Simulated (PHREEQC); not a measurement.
PHREEQC input (ion-association model, wateq4f.dat):

```
SOLUTION 1
  temp 12
  units mol/kgw
  pH 7 charge
  S(6) 0.149099
  Cu(2) 9.9e-05
  Mg 0.13
END
```

Output (species under 1e-10 mol/kgw left out):

```
Initial solution 1.

-----------------------------Solution composition------------------------------

	Elements           Molality       Moles

	Cu(2)             9.900e-05   9.900e-05
	Mg                1.300e-01   1.300e-01
	S(6)              1.491e-01   1.491e-01

----------------------------Description of solution----------------------------

                                       pH  =   1.910      Charge balance
                                       pe  =   4.000
                        Activity of water  =   0.996
                 Ionic strength (mol/kgw)  =   2.913e-01
                       Mass of water (kg)  =   1.000e+00
                 Total alkalinity (eq/kg)  =  -3.800e-02
                       Temperature (°C)  =  12.00
                  Electrical balance (eq)  =  -1.345e-13
 Percent error, 100*(Cat-|An|)/(Cat+|An|)  =  -0.00
                               Iterations  =   9
                                  Total H  = 1.110504e+02
                                  Total O  = 5.610261e+01

----------------------------Distribution of species----------------------------

                                               Log       Log       Log    mole V
   Species          Molality    Activity  Molality  Activity     Gamma  cm³/mol

   H+              1.565e-02   1.231e-02    -1.806    -1.910    -0.104      0.00
   H2O             5.551e+01   9.960e-01     1.744    -0.002     0.000     18.03
Cu(2)         9.900e-05
   Cu+2            5.215e-05   1.560e-05    -4.283    -4.807    -0.524     (0)
   CuSO4           4.685e-05   5.010e-05    -4.329    -4.300     0.029     (0)
Mg            1.300e-01
   Mg+2            6.971e-02   2.260e-02    -1.157    -1.646    -0.489     (0)
   MgSO4           6.029e-02   6.447e-02    -1.220    -1.191     0.029     (0)
S(6)          1.491e-01
   SO4-2           6.641e-02   1.727e-02    -1.178    -1.763    -0.585     (0)
   MgSO4           6.029e-02   6.447e-02    -1.220    -1.191     0.029     (0)
   HSO4-           2.235e-02   1.581e-02    -1.651    -1.801    -0.150     (0)
   CuSO4           4.685e-05   5.010e-05    -4.329    -4.300     0.029     (0)

------------------------------Saturation indices-------------------------------

  Phase               SI** log IAP   log K(285 K,   1 atm)

  Antlerite       -16.84     -8.55    8.29  Cu3(OH)4SO4
  Brochantite     -24.88     -9.54   15.34  Cu4(OH)6SO4
  Brucite         -15.58      2.17   17.75  Mg(OH)2
  Chalcanthite     -3.89     -6.58   -2.69  CuSO4:5H2O
  Cu(OH)2         -10.14     -0.99    9.15  Cu(OH)2
  CuOCuSO4        -20.28     -7.56   12.72  CuO:CuSO4
  CuSO4           -10.19     -6.57    3.62  CuSO4
  Epsomite         -1.19     -3.42   -2.23  MgSO4:7H2O
  H2(g)           -11.82    -14.91   -3.09  H2
  H2O(g)           -1.86     -0.00    1.86  H2O
  Langite         -27.66     -9.54   18.11  Cu4(OH)6SO4:H2O
  O2(g)           -64.16    -66.95   -2.78  O2
  Tenorite         -9.12     -0.99    8.13  CuO

**For a gas, SI = log10(fugacity). Fugacity = pressure * phi / 1 atm.
  For ideal gases, phi = 1.
```

This is a speciation only: nothing precipitates in the calculation. Complexes and solids missing from the database can't appear. Constants without temperature data keep their 25 °C values here. Rows of some solids may be left out of the saturation table. The pe isn't typed and stays at its default of 4, so the indices of metals, sulfur and redox gases mean little. Solids whose constants lack an enthalpy keep their 25 °C log K in the table.
